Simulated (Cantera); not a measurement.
A perfectly stirred reactor is fed with 2.39 % C2H6, 19.9 % O2, 77.7 % N2, equivalence ratio 0.42, at 11.0 bar; it is adiabatic with a 673 K inlet, and is followed from long to short residence time, starting on the burning branch (τ in s: 0.25, 0.065, 0.017, 0.0043, 0.0011, 0.00029, 7.4e-05, 1.9e-05, 4.9e-06).

Model: GRI-Mech 3.0 (53 species, 325 reactions), integrated in Cantera.

Question: Predict: blow-out, bracketed by the residence times tried; x(C2H6) at τ = 0.250 s; x(O2) at τ = 0.250 s; x(H2) at τ = 0.250 s; x(NO) at τ = 0.250 s; x(C2H6) at τ = 1.10 ms; x(O2) at τ = 1.10 ms; x(H2) at τ = 1.10 ms; x(HCO) at τ = 1.10 ms; x(NO) at τ = 1.10 ms.

Answer: 
- blow-out, bracketed by the residence times tried = burning at 1.10 ms, out at 0.290 ms
- x(C2H6) at τ = 0.250 s = 4.96e-7
- x(O2) at τ = 0.250 s = 0.114
- x(H2) at τ = 0.250 s = 1.81e-6
- x(NO) at τ = 0.250 s = 3.42e-6
- x(C2H6) at τ = 1.10 ms = 3.44e-5
- x(O2) at τ = 1.10 ms = 0.116
- x(H2) at τ = 1.10 ms = 7.73e-5
- x(HCO) at τ = 1.10 ms = 8.82e-8
- x(NO) at τ = 1.10 ms = 1.34e-6
